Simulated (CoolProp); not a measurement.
A single-stage vapour-compression cycle with the fluid: evaporating at 201.15 K (dew point), condensing at 271.15 K (bubble point), superheat 5 K, subcooling 0 K, compressor efficiency 0.9, no pressure losses. The same conditions are run with several fluids, on thermodynamics alone (safety and materials aside).

Model: reference Helmholtz-energy equation of state of each fluid (CHF3 (R23): Penoncello 2003; hydrogen sulfide: Lemmon 2006; CH3F (R41): Lemmon 2006; propane: Lemmon 2009; R143a: Lemmon and Jacobsen 2000), in CoolProp.

Problem. Rank CHF3 (R23), hydrogen sulfide, CH3F (R41), propane, R143a by cooling COP, highest first.

Solution. propane (1.92), R143a (1.84), hydrogen sulfide (1.83), CH3F (R41) (1.73), CHF3 (R23) (1.62)

```tsv
fluid	pressure ratio	discharge temperature (K)	refrigerating effect (kJ/kg)	volumetric capacity (kJ/m³)
CHF3 (R23)	13.5	343.4	135	1020
hydrogen sulfide	18.1	440.0	423	459
CH3F (R41)	13.6	387.0	327	969
propane	20.6	316.7	301	170
R143a	22.0	312.4	151	200
```
